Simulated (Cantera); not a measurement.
A closed system holds: 1 mol Pb, 0.27 mol NH₃, 12 mol CO.

These are equilibrium values from Cantera (NASA tables, ideal gas, pure condensed phases), not measurements of a reactor. Candidate condensed phases: C, C₆H₆, C₇H₈, C₈H₁₈, H₂O, Pb, PbO, PbO₂, Pb₃O₄; 139 gas species. The numbers say what is thermodynamically allowed, not how fast it happens.

Stable condensed phases, one row left out:

```
T in °C \ P in Pa
              10      41     160     670    2700   11000   45000  180000  740000 3000000
   1402        A       A       A       A       A       A       A       B       B       B
   1327        A       A       A       A       A       A       A       B       B       B
   1252        A       A       A       A       A       A       B       B       B       B
   1177        A       A       A       A       A       A       B       B       B       B
   1102        A       A       A       A       A       B       B       B       B       B
    952        A       A       A       A       B       B       B       B       B       B
    877        A       A       A       B       B       B       B       B       B       B
    802        A       A       B       B       B       B       B       B       B       B
```

A: gas only; B: C + Pb.

Question: Give the row for 1027 °C.

Answer: 10: gas only; 41: gas only; 160: gas only; 670: gas only; 2700: C; 11000: C + Pb; 45000: C + Pb; 180000: C + Pb; 740000: C + Pb; 3000000: C + Pb.
